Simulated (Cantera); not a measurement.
Cantera run:

```python
import numpy as np
import cantera as ct

gas_names = [...]  # 151 gases of nasa_gas.yaml made of C, H, N, O, Si
cond_names = """
    C(gr) C6H6(L) C7H8(L) C8H18(L),n-octa H2O(s) H2O(L) Si(cr) Si(L) SiC(b) SiO2(Lqz) SiO2(hqz) SiO2(L)
    Si2N2O(s) Si3N4(a)
""".split()


# ... load() reads the species with a 1 bar reference pressure and builds the phases ...
atoms = {
    'SiC': {'Si': 1, 'C': 1},
    'CO2': {'C': 1, 'O': 2},
    'N2': {'N': 2},
    'H2O': {'H': 2, 'O': 1},
}
top_T = {'C(gr)': 4500, 'SiC(b)': 3050, 'Si2N2O(s)': 2100, 'Si3N4(a)': 2400}  # K; cautious upper limits of use, not melting points


# ... equilibrate(T, P, feed) seeds the gas with the atoms and calls Mixture.equilibrate('TP', solver="vcs", rtol=1e-11, max_steps=5000) ...
results = []
P = 10000  # Pa
for T in [1300, 1400, 1500, 1600, 1700, 1800, 1900, 2000, 2100, 2200]:
    for m in [0.0014, 0.0029, 0.0057, 0.011, 0.022, 0.044, 0.088, 0.18, 0.35, 0.69]:
        feed = {'SiC': 1, 'CO2': 0.22, 'N2': 9.7, 'H2O': m}  # mol
        mix = equilibrate(T, P, feed)
        results.append((T, P, feed, dict(zip(mix.species_names, mix.species_moles))))

for T, P, feed, n in results:
    print(f"{T:7g} {feed['H2O']:10.4g}  " + (" + ".join(c for c in cond_names if n.get(c, 0) > 1e-12) or "gas only"))
```

Result:

```
   1300     0.0014  C(gr) + Si2N2O(s) + Si3N4(a)
   1300     0.0029  C(gr) + Si2N2O(s) + Si3N4(a)
   1300     0.0057  C(gr) + Si2N2O(s) + Si3N4(a)
   1300      0.011  C(gr) + Si2N2O(s) + Si3N4(a)
   1300      0.022  C(gr) + Si2N2O(s) + Si3N4(a)
   1300      0.044  C(gr) + Si2N2O(s) + Si3N4(a)
   1300      0.088  C(gr) + Si2N2O(s)
   1300       0.18  C(gr) + Si2N2O(s)
   1300       0.35  C(gr) + Si2N2O(s)
   1300       0.69  C(gr) + Si2N2O(s)
   1400     0.0014  C(gr) + Si2N2O(s) + Si3N4(a)
   1400     0.0029  C(gr) + Si2N2O(s) + Si3N4(a)
   1400     0.0057  C(gr) + Si2N2O(s) + Si3N4(a)
   1400      0.011  C(gr) + Si2N2O(s) + Si3N4(a)
   1400      0.022  C(gr) + Si2N2O(s) + Si3N4(a)
   1400      0.044  C(gr) + Si2N2O(s) + Si3N4(a)
   1400      0.088  C(gr) + Si2N2O(s)
   1400       0.18  C(gr) + Si2N2O(s)
   1400       0.35  C(gr) + Si2N2O(s)
   1400       0.69  C(gr) + Si2N2O(s)
   1500     0.0014  C(gr) + Si2N2O(s) + Si3N4(a)
   1500     0.0029  C(gr) + Si2N2O(s) + Si3N4(a)
   1500     0.0057  C(gr) + Si2N2O(s) + Si3N4(a)
   1500      0.011  C(gr) + Si2N2O(s) + Si3N4(a)
   1500      0.022  C(gr) + Si2N2O(s) + Si3N4(a)
   1500      0.044  C(gr) + Si2N2O(s) + Si3N4(a)
   1500      0.088  C(gr) + Si2N2O(s)
   1500       0.18  C(gr) + Si2N2O(s)
   1500       0.35  C(gr) + Si2N2O(s)
   1500       0.69  C(gr) + Si2N2O(s)
   1600     0.0014  C(gr) + SiC(b) + Si2N2O(s)
   1600     0.0029  C(gr) + SiC(b) + Si2N2O(s)
   1600     0.0057  C(gr) + SiC(b) + Si2N2O(s)
   1600      0.011  C(gr) + SiC(b) + Si2N2O(s)
   1600      0.022  C(gr) + SiC(b) + Si2N2O(s)
   1600      0.044  C(gr) + SiC(b) + Si2N2O(s)
   1600      0.088  C(gr) + SiC(b) + Si2N2O(s)
   1600       0.18  C(gr) + Si2N2O(s)
   1600       0.35  C(gr) + Si2N2O(s)
   1600       0.69  C(gr) + Si2N2O(s)
   1700     0.0014  SiC(b) + Si2N2O(s)
   1700     0.0029  SiC(b) + Si2N2O(s)
   1700     0.0057  SiC(b) + Si2N2O(s)
   1700      0.011  SiC(b) + Si2N2O(s)
   1700      0.022  SiC(b) + Si2N2O(s)
   1700      0.044  SiC(b) + Si2N2O(s)
   1700      0.088  SiC(b) + Si2N2O(s)
   1700       0.18  SiC(b) + Si2N2O(s)
   1700       0.35  SiC(b) + Si2N2O(s)
   1700       0.69  SiC(b) + Si2N2O(s)
   1800     0.0014  SiC(b) + Si2N2O(s)
   1800     0.0029  SiC(b) + Si2N2O(s)
   1800     0.0057  SiC(b) + Si2N2O(s)
   1800      0.011  SiC(b) + Si2N2O(s)
   1800      0.022  SiC(b) + Si2N2O(s)
   1800      0.044  SiC(b) + Si2N2O(s)
   1800      0.088  SiC(b) + Si2N2O(s)
   1800       0.18  SiC(b) + Si2N2O(s)
   1800       0.35  SiC(b) + Si2N2O(s)
   1800       0.69  SiC(b) + Si2N2O(s)
   1900     0.0014  SiC(b)
   1900     0.0029  SiC(b)
   1900     0.0057  SiC(b)
   1900      0.011  SiC(b)
   1900      0.022  SiC(b)
   1900      0.044  SiC(b)
   1900      0.088  SiC(b)
   1900       0.18  SiC(b)
   1900       0.35  SiC(b) + Si2N2O(s)
   1900       0.69  SiC(b) + Si2N2O(s)
   2000     0.0014  SiC(b)
   2000     0.0029  SiC(b)
   2000     0.0057  SiC(b)
   2000      0.011  SiC(b)
   2000      0.022  SiC(b)
   2000      0.044  SiC(b)
   2000      0.088  SiC(b)
   2000       0.18  SiC(b)
   2000       0.35  SiC(b)
   2000       0.69  SiC(b)
   2100     0.0014  SiC(b)
   2100     0.0029  SiC(b)
   2100     0.0057  SiC(b)
   2100      0.011  SiC(b)
   2100      0.022  SiC(b)
   2100      0.044  SiC(b)
   2100      0.088  SiC(b)
   2100       0.18  SiC(b)
   2100       0.35  SiC(b)
   2100       0.69  SiC(b)
   2200     0.0014  SiC(b)
   2200     0.0029  SiC(b)
   2200     0.0057  SiC(b)
   2200      0.011  SiC(b)
   2200      0.022  SiC(b)
   2200      0.044  SiC(b)
   2200      0.088  SiC(b)
   2200       0.18  SiC(b)
   2200       0.35  SiC(b)
   2200       0.69  SiC(b)
```

Method: chemical equilibrium by Gibbs-energy minimisation in Cantera with the NASA 1993 tables (ideal gas, pure condensed phases). N2 is the only nitrogen source here; it is nearly inert below about 1500 K, so the nitride shown seldom forms there in practice. Mutual solubility and eutectic melting of coexisting phases are not modelled.
